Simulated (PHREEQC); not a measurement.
Metal-bearing waste water: speciation

Solution (20 °C): 0.00455 mol ZnSO4, 0.014 mol CaCl2 and 0.0011 mol NaF per kg of water. Closed to the air; pH follows from the charge balance.

The numbers come from PHREEQC with the ion-association model, phreeqc.dat.

Problem. Give the saturation index SI = log(IAP/K) of Gypsum (CaSO4:2H2O), Zn(OH)2(e) (Zn(OH)2), Fluorite (CaF2), before anything precipitates. Which could form?

Solution. Gypsum -0.55; Zn(OH)2(e) -2.33; Fluorite +2.31. Supersaturated: Fluorite. (pH 5.96.)
